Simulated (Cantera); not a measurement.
A closed system holds: 1 mol Si3N4, a varied amount of N2O, 590 mol H2, equilibrated at 0.100 bar.

Cantera equilibrium calculation (NASA polynomials, part measured and part estimated; ideal gas, pure solids and liquids). Candidate condensed phases: H2O, Si, SiO2, Si2N2O, Si3N4; 35 gas species. Mutual solubility and eutectic melting of coexisting phases are not modelled. The tables hold silica as quartz up to 1696 K and as liquid above; real silica turns to tridymite and cristobalite and melts near 1996 K. The numbers say what is thermodynamically allowed, not how fast it happens.

### Question
What condenses at these points (T in °C, n(N2O) in mol): (952, 3); (1477, 0.87); (1327, 4.6); (952, 2); (652, 3); (1327, 0.38); (1402, 2); (1177, 1.3)?

### Answer
| T (°C) | n(N2O) in mol | condensed phases | Si condensed (%) |
|---|---|---|---|
| 952 | 3 | SiO2 + Si2N2O | 100.0 |
| 1477 | 0.87 | Si | 70.2 |
| 1327 | 4.6 | SiO2 | 51.3 |
| 952 | 2 | SiO2 + Si2N2O | 100.0 |
| 652 | 3 | SiO2 + Si2N2O | 100.0 |
| 1327 | 0.38 | Si + Si2N2O + Si3N4 | 98.2 |
| 1402 | 2 | Si2N2O | 66.4 |
| 1177 | 1.3 | Si2N2O + Si3N4 | 100.0 |
